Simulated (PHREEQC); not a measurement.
Part of a PHREEQC output (ion-association model, wateq4f.dat) (species under 1e-09 mol/kgw left out):

```
Initial solution 1.

-----------------------------Solution composition------------------------------

	Elements           Molality       Moles

	Cl                1.770e-03   1.770e-03
	F                 2.234e-02   2.234e-02
	Fe(3)             5.900e-04   5.900e-04
	N(-3)             6.900e-03   6.900e-03
	Si                3.400e-04   3.400e-04

----------------------------Description of solution----------------------------

                                       pH  =   2.837      Charge balance
                                       pe  =   4.000
                        Activity of water  =   1.000
                 Ionic strength (mol/kgw)  =   8.898e-03
                       Mass of water (kg)  =   1.000e+00
                 Total alkalinity (eq/kg)  =  -1.662e-02
                       Temperature (°C)  =  25.00
                  Electrical balance (eq)  =  -8.365e-15
 Percent error, 100*(Cat-|An|)/(Cat+|An|)  =  -0.00
                               Iterations  =  19
                                  Total H  = 1.110541e+02
                                  Total O  = 5.550622e+01

----------------------------Distribution of species----------------------------

                                               Log       Log       Log    mole V
   Species          Molality    Activity  Molality  Activity     Gamma  cm³/mol

   H+              1.588e-03   1.457e-03    -2.799    -2.837    -0.038      0.00
   H2O             5.551e+01   9.995e-01     1.744    -0.000     0.000     18.07
Cl            1.770e-03
   Cl-             1.770e-03   1.602e-03    -2.752    -2.795    -0.043     (0)
F             2.234e-02
   HF              1.154e-02   1.156e-02    -1.938    -1.937     0.001     (0)
   F-              5.848e-03   5.292e-03    -2.233    -2.276    -0.043     (0)
   FeF3            5.210e-04   5.221e-04    -3.283    -3.282     0.001     (0)
   H2F2            3.476e-04   3.483e-04    -3.459    -3.458     0.001     (0)
   SiF6-2          3.400e-04   2.317e-04    -3.469    -3.635    -0.167     (0)
   HF2-            2.594e-04   2.347e-04    -3.586    -3.629    -0.043     (0)
   FeF2+           6.852e-05   6.225e-05    -4.164    -4.206    -0.042     (0)
   FeF+2           4.336e-07   2.955e-07    -6.363    -6.529    -0.167     (0)
Fe(3)         5.900e-04
   FeF3            5.210e-04   5.221e-04    -3.283    -3.282     0.001     (0)
   FeF2+           6.852e-05   6.225e-05    -4.164    -4.206    -0.042     (0)
   FeF+2           4.336e-07   2.955e-07    -6.363    -6.529    -0.167     (0)
N(-3)         6.900e-03
   NH4+            6.900e-03   6.255e-03    -2.161    -2.204    -0.043     (0)
   NH3             2.447e-09   2.447e-09    -8.611    -8.611     0.000     (0)
Si            3.400e-04
   SiF6-2          3.400e-04   2.317e-04    -3.469    -3.635    -0.167     (0)
   H4SiO4          1.542e-09   1.545e-09    -8.812    -8.811     0.001     (0)

------------------------------Saturation indices-------------------------------

  Phase               SI** log IAP   log K(298 K,   1 atm)

  Chalcedony       -5.26     -8.81   -3.55  SiO2
  Cristobalite     -5.22     -8.81   -3.59  SiO2
  Fe(OH)2.7Cl.3    -0.59     -3.63   -3.04  Fe(OH)2.7Cl0.3
  Fe(OH)3(a)       -6.83     -1.94    4.89  Fe(OH)3
  Goethite         -0.94     -1.94   -1.00  FeOOH
  H2(g)           -13.67    -16.82   -3.15  H2
  H2O(g)           -1.51     -0.00    1.51  H2O
  Hematite          0.12     -3.89   -4.01  Fe2O3
  Maghemite       -10.27     -3.89    6.39  Fe2O3
  NH3(g)          -10.38     -8.61    1.77  NH3
  O2(g)           -55.84    -58.73   -2.89  O2
  Quartz           -4.83     -8.81   -3.98  SiO2
  Silicagel        -5.79     -8.81   -3.02  SiO2
  SiO2(a)          -6.10     -8.81   -2.71  SiO2

**For a gas, SI = log10(fugacity). Fugacity = pressure * phi / 1 atm.
  For ideal gases, phi = 1.
```

Task: What share of the Fe does its main species hold, and what mean charge does dissolved Fe carry?

Result: FeF3 holds 88 % of the Fe; over all its species the charge per Fe is 0.12.

This is a speciation only: nothing precipitates in the calculation. Examples of supersaturated solids here: Hematite (slow to form). Others may be too. Complexes and solids missing from the database can't appear. SiF6-2 is the database's only silicon fluoride. Fluoro complexes past AlF4- and FeF3 are missing from the database. Rows of some solids may be left out of the saturation table. The pe isn't typed and stays at its default of 4, so the indices of metals, sulfur and redox gases mean little.
